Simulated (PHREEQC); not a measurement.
Part of a PHREEQC output (Pitzer model, pitzer.dat) (species under 1e-09 mol/kgw left out):

```
Initial solution 1.

-----------------------------Solution composition------------------------------

	Elements           Molality       Moles

	B                 1.520e-01   1.520e-01
	C(4)              6.069e-02   6.069e-02  Equilibrium with CO2(g)
	Cl                2.100e-03   2.100e-03
	K                 2.100e-03   2.100e-03
	Na                8.700e-02   8.700e-02
	S(6)              1.100e-02   1.100e-02

----------------------------Description of solution----------------------------

                                       pH  =   7.497      Charge balance
                                       pe  =   4.000
    Specific Conductance (µS/cm,  25°C)  = 7244
                        Density (g/cm³)  =   1.00609
                               Volume (L)  =   1.01002
                        Activity of water  =   0.995
                 Ionic strength (mol/kgw)  =   1.004e-01
                       Mass of water (kg)  =   1.000e+00
                 Total alkalinity (eq/kg)  =   6.500e-02
                       Total CO2 (mol/kg)  =   6.069e-02
                       Temperature (°C)  =  25.00
                  Electrical balance (eq)  =   6.225e-13
 Percent error, 100*(Cat-|An|)/(Cat+|An|)  =   0.00
                               Iterations  =  13
                         Gamma iterations  =   3
                      Osmotic coefficient  =   0.94014
                         Density of water  =   0.99704
                                  Total H  = 1.115090e+02
                                  Total O  = 5.618037e+01

----------------------------Distribution of species----------------------------

                                                    MacInnes  MacInnes
                                MacInnes       Log       Log       Log    mole V
   Species          Molality    Activity  Molality  Activity     Gamma  cm³/mol

   OH-             4.243e-07   3.160e-07    -6.372    -6.500    -0.128     -3.73
   H+              4.490e-08   3.186e-08    -7.348    -7.497    -0.149      0.00
   H2O             5.551e+01   9.948e-01     1.744    -0.002     0.000     18.07
B             1.520e-01
   B(OH)3          1.367e-01   1.343e-01    -0.864    -0.872    -0.008     39.23
   B3O3(OH)4-      3.822e-03   2.276e-03    -2.418    -2.643    -0.225     (0)
   B(OH)4-         3.387e-03   2.418e-03    -2.470    -2.617    -0.146     (0)
   B4O5(OH)4-2     1.039e-04   2.389e-05    -3.983    -4.622    -0.638     (0)
C(4)          6.069e-02
   HCO3-           5.711e-02   4.837e-02    -1.243    -1.315    -0.072     25.18
   CO2             3.345e-03   3.401e-03    -2.476    -2.468     0.007     34.43
   CO3-2           2.379e-04   6.952e-05    -3.624    -4.158    -0.534     -2.62
Cl            2.100e-03
   Cl-             2.100e-03   1.612e-03    -2.678    -2.793    -0.115     18.34
K             2.100e-03
   K+              2.100e-03   1.470e-03    -2.678    -2.833    -0.155      9.24
Na            8.700e-02
   Na+             8.700e-02   6.759e-02    -1.060    -1.170    -0.110     -1.09
S(6)          1.100e-02
   SO4-2           1.100e-02   3.081e-03    -1.959    -2.511    -0.553     15.83
   HSO4-           1.244e-08   9.353e-09    -7.905    -8.029    -0.124     40.54

------------------------------Saturation indices-------------------------------

  Phase               SI** log IAP   log K(298 K,   1 atm)

  Arcanite         -6.30     -8.18   -1.88  K2SO4
  Borax            -3.31      9.15   12.46  Na2(B4O5(OH)4):8H2O
  Boric_acid,s     -0.84     -0.87   -0.03  B(OH)3
  Burkeite        -15.43    -16.20   -0.77  Na6CO3(SO4)2
  CO2(g)           -1.00     -2.47   -1.47  CO2	 Pressure   0.1 atm, phi 0.999
  Glaserite       -10.89    -14.69   -3.80  NaK3(SO4)2
  H2O(g)           -1.51     -0.00    1.50  H2O
  Halite           -5.54     -3.96    1.58  NaCl
  K2B4O7:4H2O      -8.06      5.84   13.91  K2B4O7:4H2O
  Kalicinite       -4.55    -14.49   -9.94  KHCO3
  KB5O8:4H2O       -4.36      0.31    4.67  KB5O8:4H2O
  Mirabilite       -3.63     -4.87   -1.24  Na2SO4:10H2O
  Misenite        -74.41    -85.22  -10.81  K8H6(SO4)7
  NaB5O8:5H2O      -3.92      1.97    5.89  NaB5O8:5H2O
  NaBO2:4H2O       -4.12      5.45    9.57  NaBO2:4H2O
  Nahcolite        -2.08    -12.82  -10.74  NaHCO3
  Natron           -5.70     -6.52   -0.82  Na2CO3:10H2O
  Sylvite          -6.53     -5.63    0.90  KCl
  Thenardite       -4.55     -4.85   -0.30  Na2SO4
  Trona            -7.94    -19.33  -11.38  Na3H(CO3)2:2H2O

**For a gas, SI = log10(fugacity). Fugacity = pressure * phi / 1 atm.
  For ideal gases, phi = 1.
```

Task: What share of the B does its main species hold, and what mean charge does dissolved B carry?

Result: B(OH)3 holds 90 % of the B; over all its species the charge per B is -0.05.

Precipitation was switched off in this run. Rows of some solids may be left out of the saturation table. The pe isn't typed and stays at its default of 4, so the indices of metals, sulfur and redox gases mean little. The printed conductance leaves out ions that have no diffusion coefficient in the database.
